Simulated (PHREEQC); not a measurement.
0.027 g of hydrous ferric oxide (600 m²/g; 0.2 weak and 0.005 strong sites per Fe, Dzombak-Morel constants, diffuse double layer) in 1 kg of water with 0.3 mol/kgw of an inert sodium salt and 1.1e-07 mol/kgw CuSO4, 5.4e-05 mol/kgw NaF and 6.9e-07 mol/kgw MnCl2, at 25 °C; the pH is set by adding NaOH or the inert anion's acid. The system is closed to oxygen. The system is closed to CO2. Precipitation was switched off in this run.

Base run: PHREEQC, ion-association model, wateq4f.dat. Each further column changes one thing. The table gives Cu sorbed (%).

| pH | base | no electrostatic term (-no_edl) | background salt from 0.3 to 0.03 mol/kgw | oxide from 0.027 to 0.14 g/kgw | 2.9e-05 mol/kgw CdCl2 added |
|---|---|---|---|---|---|
| 3 | 0.0 | 0.0 | 0.0 | 0.0 | 0.0 |
| 3.67 | 0.0 | 0.0 | 0.1 | 0.2 | 0.0 |
| 4.33 | 0.9 | 1.0 | 1.3 | 4.3 | 0.9 |
| 5 | 13.5 | 17.2 | 17.0 | 44.6 | 13.4 |
| 5.67 | 70.5 | 81.2 | 74.2 | 92.7 | 68.1 |
| 6.33 | 96.9 | 98.7 | 97.4 | 99.4 | 93.5 |
| 7 | 99.6 | 99.9 | 99.6 | 99.9 | 98.3 |
| 7.67 | 99.7 | 99.8 | 99.7 | 100.0 | 98.4 |
| 8.33 | 99.6 | 99.4 | 99.6 | 99.9 | 93.8 |
| 9 | 99.3 | 95.4 | 99.5 | 99.9 | 71.1 |
| 9.67 | 98.6 | 60.3 | 99.3 | 99.8 | 26.1 |
| 10.33 | 96.7 | 7.9 | 98.8 | 99.6 | 4.5 |
| 11 | 89.2 | 0.4 | 97.6 | 98.6 | 0.8 |

The database's constant for dissolved Cu(OH)2 is higher than later reviews accept. The oxide is taken as insoluble; below pH 4 it would dissolve. In at least one series the solution becomes supersaturated in solids that the run did not let form, among them Cd(OH)2.
